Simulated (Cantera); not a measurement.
A closed system holds: 1 mol Cu, 2.1 mol NH3, 0.4 mol CO, equilibrated at 1448.15 K and 28.0 mbar.

These are equilibrium values from Cantera (NASA tables, ideal gas, pure condensed phases), not measurements of a reactor. Candidate condensed phases: C, C6H6, C7H8, C8H18, Cu, CuO, Cu(OH)2, Cu2O, H2O; 139 gas species. Equilibrium is a limit: real reactors are often held back by kinetics, nucleation or transport.

Base state: H2 0.685, N2 0.228, CO 0.0869, Cu 0.000119, H 4.57e-5, H2O 3.66e-5, HCN 3.30e-5 (mole fractions); condensed: Cu(l).

Q: What changes in the equilibrium state with this change: Cu replaced by Si?

A: 
| species | before | after |
|---|---|---|
| H2 | 0.685 | 0.824 |
| N2 | 0.228 | 0.173 |
| CO | 0.0869 | 0.00308 |
| Cu | 0.000119 | 0 |
| H2O | 3.66e-5 | 1.80e-7 |
| CH4 | 5.04e-6 | 6.33e-5 |
| HCN | 3.30e-5 | 0.000273 |
| H | 4.57e-5 | 5.01e-5 |
| Cu(l), mol | 0.999 | 0 |
| C(graphite), mol | 0 | 0.163 |
| SiC(s), mol | 0 | 0.224 |
| Si2N2O(s), mol | 0 | 0.388 |
Mutual solubility and eutectic melting of coexisting phases are not modelled. Further candidate phases: Si, SiC, SiO2, Si2N2O, Si3N4.
